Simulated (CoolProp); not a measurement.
A single-stage vapour-compression cycle with the fluid: evaporating at 325.15 K (dew point), condensing at 377.15 K (bubble point), superheat 2 K, subcooling 0 K, compressor efficiency 0.65, no pressure losses. The same conditions are run with several fluids, on thermodynamics alone (safety and materials aside).

The numbers come from the reference Helmholtz-energy equation of state of each fluid (water: Wagner 2002; R1234ze(Z): Akasaka 2019; 1,2-dichloroethane: Thol 2015; R113: Marx 1992; isobutene: Lemmon 2005; neopentane: Lemmon 2006) in CoolProp.

Question: Rank water, R1234ze(Z), 1,2-dichloroethane, R113, isobutene, neopentane by cooling COP, highest first.

Answer: 1,2-dichloroethane (3.55), water (3.32), R113 (3.11), R1234ze(Z) (2.86), isobutene (2.68), neopentane (2.54)

```csv
fluid,pressure ratio,discharge temperature (K),refrigerating effect (kJ/kg),volumetric capacity (kJ/m³)
water,8.57,659.6,2160,196
R1234ze(Z),3.55,387.3,114,2250
"1,2-dichloroethane",5.49,415.4,272,338
R113,4.09,377.2,93.4,788
isobutene,3.08,383.8,185,2870
neopentane,3.22,377.2,144,1600
```

The compression ends wet for: R113; neopentane.
